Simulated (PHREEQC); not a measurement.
Consider water at 44 °C with 0.097 mol Al(NO3)3 and 0.21 mol FeCl3 per kg of water. It is in equilibrium with CO2 at log p = -3.4 (atm). Otherwise closed; pH follows from the charge balance.

Model: ion-association model, wateq4f.dat, run in PHREEQC.

### Question
Give the saturation index SI = log(IAP/K) of Boehmite (AlOOH), Gibbsite (Al(OH)3), Hematite (Fe2O3), Goethite (FeOOH), before anything precipitates. Which could form?

### Answer
Boehmite -3.95; Gibbsite -3.72; Hematite +11.06; Goethite +4.48. Supersaturated: Hematite, Goethite. (pH 1.89.)

Ionic strength above about 0.7 mol/kgw puts this run outside the model's range. Constants without temperature data keep their 25 °C values here.
